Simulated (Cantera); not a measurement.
Reactions in the system Li-N-O

Cantera with NASA thermochemical tables; ideal gases at 1 bar, condensed phases pure. Values are per mole of reaction as written; species without (g) are pure solids or liquids, kept so even where they would boil at 1 bar.

Li2O + N2(g) → N2O(g) + 2 Li

```
T (K)  ΔH° (kJ)  ΔS° (J/K)  ΔG° (kJ)  log10 K  condensed phases
-----  --------  ---------  --------  -------  ----------------
300       680.3       48.7     665.7  -115.90    Li2O(s), Li(s)
1300      684.3       62.8     602.6   -24.21    Li2O(s), Li(l)
1400      683.0       61.9     596.4   -22.25    Li2O(s), Li(l)
1500      681.7       61.0     590.2   -20.55    Li2O(s), Li(l)
1600      680.4       60.1     584.1   -19.07    Li2O(s), Li(l)
1700      679.0       59.3     578.2   -17.76    Li2O(s), Li(l)
```
